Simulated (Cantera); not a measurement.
A closed system holds: 1 mol Fe₂O₃, 4.6 mol SO₃, a varied amount of CO₂, 1.3 mol SO₂, at 13300 Pa.

Cantera equilibrium calculation (NASA polynomials, part measured and part estimated; ideal gas, pure solids and liquids). Candidate condensed phases: C, Fe, Fe(CO)₅, FeO, FeS, FeSO₄, FeS₂, Fe₂O₃, Fe₂(SO₄)₃, Fe₃O₄, S; 25 gas species. Equilibrium is a limit: real reactors are often held back by kinetics, nucleation or transport.

Stable condensed phases, one row left out:

```
T in °C \ n(CO₂) in mol
         0.07 0.12  0.2 0.35 0.59    1  1.7  2.9    5  8.6
   1527     A    A    A    A    A    A    A    A    A    A
   1427     A    A    A    A    A    A    A    A    A    A
   1327     A    A    A    A    A    A    A    A    A    A
   1227     B    B    B    B    B    B    B    B    B    B
   1127     B    B    B    B    B    B    B    B    B    B
   1027     B    B    B    B    B    B    B    B    B    B
    927     B    B    B    B    B    B    B    B    B    B
    827     B    B    B    B    B    B    B    B    B    B
    627     C    C    C    C    C    C    C    D    D    B
```

A: Fe₃O₄; B: Fe₂O₃; C: Fe₂(SO₄)₃; D: Fe₂O₃ + Fe₂(SO₄)₃.

Q: Give the row for 727 °C.

A: 0.07: Fe₂O₃; 0.12: Fe₂O₃; 0.2: Fe₂O₃; 0.35: Fe₂O₃; 0.59: Fe₂O₃; 1: Fe₂O₃; 1.7: Fe₂O₃; 2.9: Fe₂O₃; 5: Fe₂O₃; 8.6: Fe₂O₃.
